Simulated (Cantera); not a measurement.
An adiabatic, constant-volume homogeneous reactor starts with CH4 : O2 : N2 = 1 : 4.26 : 16 (molar parts), at 1675 K and 630000 Pa. Integrator tolerance rtol = 1e-08.

Cantera simulation using GRI-Mech 3.0 (53 species, 325 reactions); the numbers are that mechanism's predictions, not measurements.

What does this change do: initial temperature 1675 to 1575 K?


| quantity | before | after |
|---|---|---|
| time of steepest temperature rise | 47.9 µs | 0.104 ms |
| temperature at 0.200 s | 2705 K | 2644 K |
| equilibrium temperature | 2705 K | 2644 K |
| x(CH4) at 0.200 s | <1e-12 (gas-phase equilibrium <1e-12) | <1e-12 (gas-phase equilibrium <1e-12) |
| x(O2) at 0.200 s | 0.0935 (gas-phase equilibrium 0.0935) | 0.0946 (gas-phase equilibrium 0.0946) |
| x(C2H4) at 0.200 s | <1e-12 (gas-phase equilibrium <1e-12) | <1e-12 (gas-phase equilibrium <1e-12) |
| x(CH2O) at 0.200 s | 2.37e-11 (gas-phase equilibrium 2.37e-11) | 1.42e-11 (gas-phase equilibrium 1.42e-11) |
| x(H2O2) at 0.200 s | 8.94e-7 (gas-phase equilibrium 8.94e-7) | 8.30e-7 (gas-phase equilibrium 8.30e-7) |
